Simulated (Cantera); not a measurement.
An isothermal, constant-pressure homogeneous reactor starts with 1.06 % C₂H₄, 2.13 % O₂, 96.8 % N₂, equivalence ratio 1.5, at 1375 K and 250000 Pa.

Model: GRI-Mech 3.0 (53 species, 325 reactions), integrated in Cantera. GRI-Mech 3.0 was tuned for natural gas; its chemistry of ethylene as a main component is partial and can be far from experiment. The temperature is held fixed by assumption; the heat of reaction is taken as removed at once.

Predict: x(C₂H₄) at 3.00 s; x(O₂) at 3.00 s; x(C₂H₆) at 3.00 s; x(CO₂) at 3.00 s.


```
Quantity                                            Result
-----------------  ---------------------------------------
x(C₂H₄) at 3.00 s   3.36e-7 (gas-phase equilibrium <1e-12)
x(O₂) at 3.00 s     1.06e-8 (gas-phase equilibrium <1e-12)
x(C₂H₆) at 3.00 s   1.62e-9 (gas-phase equilibrium <1e-12)
x(CO₂) at 3.00 s   0.00724 (gas-phase equilibrium 0.00864)
```
